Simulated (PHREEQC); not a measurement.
Part of a PHREEQC output (ion-association model, phreeqc.dat) (species under 1e-09 mol/kgw left out):

```
Initial solution 1.

-----------------------------Solution composition------------------------------

	Elements           Molality       Moles

	F                 7.470e-03   7.470e-03
	N(-3)             1.700e-04   1.700e-04

----------------------------Description of solution----------------------------

                                       pH  =   2.721      Charge balance
                                       pe  =   4.000
    Specific Conductance (µS/cm,  20°C)  = 709
                        Density (g/cm³)  =   0.99829
                               Volume (L)  =   1.00187
                        Activity of water  =   1.000
                 Ionic strength (mol/kgw)  =   2.165e-03
                       Mass of water (kg)  =   1.000e+00
                 Total alkalinity (eq/kg)  =  -7.300e-03
                       Temperature (°C)  =  20.00
                  Electrical balance (eq)  =  -9.419e-15
 Percent error, 100*(Cat-|An|)/(Cat+|An|)  =  -0.00
                               Iterations  =   7
                                  Total H  = 1.110204e+02
                                  Total O  = 5.550622e+01

----------------------------Distribution of species----------------------------

                                               Log       Log       Log    mole V
   Species          Molality    Activity  Molality  Activity     Gamma  cm³/mol

   H+              1.995e-03   1.902e-03    -2.700    -2.721    -0.021      0.00
   H2O             5.551e+01   9.998e-01     1.744    -0.000     0.000     18.05
F             7.470e-03
   HF              5.264e-03   5.266e-03    -2.279    -2.279     0.000     12.26
   F-              2.124e-03   2.018e-03    -2.673    -2.695    -0.022     -1.37
   HF2-            4.114e-05   3.910e-05    -4.386    -4.408    -0.022     21.82
N(-3)         1.700e-04
   NH4+            1.700e-04   1.614e-04    -3.770    -3.792    -0.023     17.81

------------------------------Saturation indices-------------------------------

  Phase               SI** log IAP   log K(293 K,   1 atm)

  H2(g)           -13.48    -16.57   -3.09  H2
  H2O(g)           -1.63     -0.00    1.63  H2O
  NH3(g)          -12.37    -10.47    1.90  NH3
  O2(g)           -58.03    -60.88   -2.85  O2

**For a gas, SI = log10(fugacity). Fugacity = pressure * phi / 1 atm.
  For ideal gases, phi = 1.
```

Problem. What share of the F does its main species hold, and what mean charge does dissolved F carry?

Solution. HF holds 70 % of the F; over all its species the charge per F is -0.29.

This is a speciation only: nothing precipitates in the calculation. Rows of some solids may be left out of the saturation table. The pe isn't typed and stays at its default of 4, so the indices of metals, sulfur and redox gases mean little.
